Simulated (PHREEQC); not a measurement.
Part of a PHREEQC output (ion-association model, wateq4f.dat) (species under 1e-09 mol/kgw left out):

```
Initial solution 1.

-----------------------------Solution composition------------------------------

	Elements           Molality       Moles

	B                 3.600e-03   3.600e-03
	Cl                4.800e-03   4.800e-03
	N(5)              3.600e-01   3.600e-01
	Ni                1.824e-01   1.824e-01

----------------------------Description of solution----------------------------

                                       pH  =   5.487      Charge balance
                                       pe  =   4.000
                        Activity of water  =   0.991
                 Ionic strength (mol/kgw)  =   5.462e-01
                       Mass of water (kg)  =   1.000e+00
                 Total alkalinity (eq/kg)  =  -2.187e-16
                       Temperature (°C)  =  25.00
                  Electrical balance (eq)  =   9.839e-15
 Percent error, 100*(Cat-|An|)/(Cat+|An|)  =   0.00
                               Iterations  =   6
                                  Total H  = 1.110232e+02
                                  Total O  = 5.659702e+01

----------------------------Distribution of species----------------------------

                                               Log       Log       Log    mole V
   Species          Molality    Activity  Molality  Activity     Gamma  cm³/mol

   H+              4.282e-06   3.261e-06    -5.368    -5.487    -0.118      0.00
   OH-             4.863e-09   3.041e-09    -8.313    -8.517    -0.204     (0)
   H2O             5.551e+01   9.906e-01     1.744    -0.004     0.000     18.07
B             3.600e-03
   H3BO3           3.599e-03   4.081e-03    -2.444    -2.389     0.055     (0)
   H2BO3-          1.236e-06   7.202e-07    -5.908    -6.143    -0.235     (0)
Cl            4.800e-03
   Cl-             4.295e-03   2.738e-03    -2.367    -2.563    -0.196     (0)
   NiCl+           4.985e-04   3.669e-04    -3.302    -3.435    -0.133     (0)
   NiCl2           3.216e-06   3.647e-06    -5.493    -5.438     0.055     (0)
N(5)          3.600e-01
   NO3-            3.600e-01   2.179e-01    -0.444    -0.662    -0.218     (0)
Ni            1.824e-01
   Ni+2            1.819e-01   5.335e-02    -0.740    -1.273    -0.533     (0)
   NiCl+           4.985e-04   3.669e-04    -3.302    -3.435    -0.133     (0)
   NiCl2           3.216e-06   3.647e-06    -5.493    -5.438     0.055     (0)
   NiOH+           3.040e-06   2.237e-06    -5.517    -5.650    -0.133     (0)

------------------------------Saturation indices-------------------------------

  Phase               SI** log IAP   log K(298 K,   1 atm)

  Bunsenite        -2.75      9.70   12.45  NiO
  H2(g)           -18.97    -22.12   -3.15  H2
  H2O(g)           -1.51     -0.00    1.51  H2O
  Ni(OH)2          -1.11      9.69   10.80  Ni(OH)2
  O2(g)           -45.25    -48.14   -2.89  O2

**For a gas, SI = log10(fugacity). Fugacity = pressure * phi / 1 atm.
  For ideal gases, phi = 1.
```

**Question.** What share of the Cl does its main species hold, and what mean charge does dissolved Cl carry?

**Answer.** Cl- holds 89 % of the Cl; over all its species the charge per Cl is -0.79.

Precipitation was switched off in this run. Species that the database lacks are ignored. Rows of some solids may be left out of the saturation table. The pe isn't typed and stays at its default of 4, so the indices of metals, sulfur and redox gases mean little.
